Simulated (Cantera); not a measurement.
What does this Cantera script print?

```python
import numpy as np
import cantera as ct

gas_names = """
    Electron C C+ C- CF CF+ CF2 CF2+ CF3 CF3+ CF4 CH CH+ CHF3 CH2 CH2F2 CH3 CH3F CH4 C2 C2+ C2- C2F2
    C2F4 C2H C2HF C2H2,acetylene C2H2,vinylidene C2H3,vinyl C2H4 C2H5 C2H6 C3 C3H3,propargyl C3H4,allene
    C3H4,propyne C3H4,cyclo- C3H5,allyl C3H6,propylene C3H6,cyclo- C3H7,n-propyl C3H7,i-propyl C3H8 C4
    C4H2 C4H4,1,3-cyclo- C4H6,butadiene C4H6,2-butyne C4H6,cyclo- C4H8,1-butene C4H8,cis2-buten
    C4H8,tr2-butene C4H8,isobutene C4H8,cyclo- C4H9,n-butyl C4H9,i-butyl C4H9,s-butyl C4H9,t-butyl
    C4H10,isobutane C4H10,n-butane C5 C5H6,1,3cyclo- C5H8,cyclo- C5H10,1-pentene C5H10,cyclo-
    C5H11,pentyl C5H11,t-pentyl C5H12,n-pentane C5H12,i-pentane CH3C(CH3)2CH3 C6H2 C6H5,phenyl C6H6
    C6H10,cyclo- C6H12,1-hexene C6H12,cyclo- C6H13,n-hexyl C7H7,benzyl C7H8 C7H14,1-heptene
    C7H15,n-heptyl C7H16,n-heptane C8H8,styrene C8H10,ethylbenz C8H16,1-octene C8H17,n-octyl
    C8H18,isooctane C8H18,n-octane C9H19,n-nonyl C10H8,naphthale C10H21,n-decyl C12H9,o-bipheny
    C12H10,bipheny F F+ F- F2 H H+ H- HF H2 H2+ H2- H2F2 H3F3 H4F4 H5F5 H6F6 H7F7
""".split()
cond_names = """
    C(gr) C6H6(L) C7H8(L) C8H18(L),n-octa
""".split()


def load(file, names, dense=False):
    # The tables refer to 1 bar. Condensed volumes are neglected.
    table = {s.name: s for s in ct.Species.list_from_file(file)}
    out = []
    for n in names:
        d = dict(table[n].input_data)
        d["thermo"] = dict(d["thermo"], **{"reference-pressure": 1e5})
        if dense:
            d["equation-of-state"] = {"model": "constant-volume", "density": "1e6 g/cm^3"}
        out.append(ct.Species.from_dict(d))
    return out


gas = ct.Solution(thermo="ideal-gas", species=load("nasa_gas.yaml", gas_names))
cond = {s.name: ct.Solution(thermo="fixed-stoichiometry", species=[s], name=s.name)
        for s in load("nasa_condensed.yaml", cond_names, dense=True)}
atoms = {
    'CH2F2': {'C': 1, 'H': 2, 'F': 2},
    'H2': {'H': 2},
}
top_T = {'C(gr)': 4500}  # K; cautious upper limits of use, not melting points


def equilibrate(T, P, feed):
    n = {}
    for name, mol in feed.items():
        for a, k in atoms[name].items():
            n[a] = n.get(a, 0.0) + k * mol
    gas.TPX = T, P, n
    mass = sum(n.values()) * gas.mean_molecular_weight
    gas.equilibrate("TP")
    valid = [c for c in cond.values() if c.min_temp <= T <= top_T.get(c.name, c.max_temp)]
    mix = ct.Mixture([(gas, mass / gas.mean_molecular_weight)] + [(c, 0.0) for c in valid])
    mix.T, mix.P = T, P
    mix.equilibrate("TP", solver="vcs", rtol=1e-11, max_steps=5000)
    return mix


results = []
feed = {'CH2F2': 1, 'H2': 6.5}  # mol
P = 10000  # Pa
for T in [2000, 2500, 3000, 3500, 4000, 4500, 5000]:
    mix = equilibrate(T, P, feed)
    results.append((T, P, feed, dict(zip(mix.species_names, mix.species_moles))))

top = {s: max(r[3][s] / sum(r[3][g] for g in gas_names) for r in results) for s in gas_names}
cols = sorted((s for s in top if top[s] > 1e-05), key=lambda s: -top[s])[:7]
seen = [c for c in cond_names if any(r[3].get(c, 0) > 1e-12 for r in results)]
print("log10 of partial pressures in bar; condensed amounts in mol")
print(f"{'T/K':>10s}" + "".join(f"{s[:9]:>10s}" for s in cols + seen))
for T, P, feed, n in results:
    ng = sum(n[g] for g in gas_names)
    print(f"{T:10.4g}" + "".join(f"{np.log10(max(n[s] / ng * P / 1e5, 1e-99)):10.3f}" for s in cols)
          + "".join(f"{n.get(c, 0):10.4g}" for c in seen))
```

Result:

```
log10 of partial pressures in bar; condensed amounts in mol
       T/K         H        H2        HF         F         C C2H2,acet        C3     C(gr)
      2000    -3.348    -1.119    -1.629    -7.245   -10.517    -4.234   -10.557    0.9898
      2500    -2.178    -1.156    -1.643    -5.345    -6.779    -3.122    -6.304    0.8645
      3000    -1.481    -1.358    -1.712    -4.043    -4.295    -2.564    -3.506    0.2219
      3500    -1.165    -1.873    -1.865    -3.028    -2.991    -3.468    -2.925         0
      4000    -1.096    -2.596    -2.164    -2.279    -2.386    -5.225    -3.615         0
      4500    -1.083    -3.244    -2.762    -2.018    -2.269    -7.379    -5.212         0
      5000    -1.080    -3.777    -3.409    -1.968    -2.258    -9.281    -6.739         0
```

Cantera equilibrium calculation (NASA polynomials, part measured and part estimated; ideal gas, pure solids and liquids).
